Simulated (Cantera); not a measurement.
An adiabatic, constant-pressure homogeneous reactor starts with 4.07 % C2H4, 21.8 % O2, 74.1 % N2, equivalence ratio 0.56, at 998 K and 3.45 atm.

Cantera simulation using GRI-Mech 3.0 (53 species, 325 reactions); the numbers are that mechanism's predictions, not measurements. GRI-Mech 3.0 was tuned for natural gas; its chemistry of ethylene as a main component is partial and can be far from experiment. Below about 1000 K GRI-Mech 3.0 lacks low-temperature oxidation paths.

Q: Predict: time of steepest temperature rise; temperature at 0.500 s; equilibrium temperature; x(O2) at 0.500 s; x(NO2) at 0.500 s; x(NO) at 0.500 s.

A: 
```
Item                                                                Result
---------------------------------  ---------------------------------------
time of steepest temperature rise                                  0.143 s
temperature at 0.500 s                                              2337 K
equilibrium temperature                                             2337 K
x(O2) at 0.500 s                     0.0901 (gas-phase equilibrium 0.0901)
x(NO2) at 0.500 s                  1.40e-5 (gas-phase equilibrium 1.40e-5)
x(NO) at 0.500 s                     0.0107 (gas-phase equilibrium 0.0107)
```
